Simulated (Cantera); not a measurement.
Predominance diagram of Mg at 1000 K against the partial pressures of O₂ and Cl₂ (log10, bar). Source: NASA polynomial tables (part measured, part estimated), evaluated in Cantera. Candidates: Mg(l), MgCl₂(l), MgO(s). Only these pure phases compete in this equilibrium. Not in the tables: oxide halides.

```
log p(Cl₂) \ log p(O₂)
        columns: -33, -31, -29, -27, -25, -23, -21, -19, -17, -15, -13, -11, -9, -7, -5, -3, -1, 1
      1  A A A A A A A A A A A A A A A A A B
   -1.8  A A A A A A A A A A A A A A A B B B
   -4.6  A A A A A A A A A A A A B B B B B B
   -7.5  A A A A A A A A A B B B B B B B B B
  -10.3  A A A A A A B B B B B B B B B B B B
  -13.1  A A A B B B B B B B B B B B B B B B
  -15.9  A B B B B B B B B B B B B B B B B B
  -18.7  B B B B B B B B B B B B B B B B B B
  -21.5  B B B B B B B B B B B B B B B B B B
  -24.4  B B B B B B B B B B B B B B B B B B
  -27.2  B B B B B B B B B B B B B B B B B B
    -30  B B B B B B B B B B B B B B B B B B
```

A: MgCl₂(l); B: MgO(s).
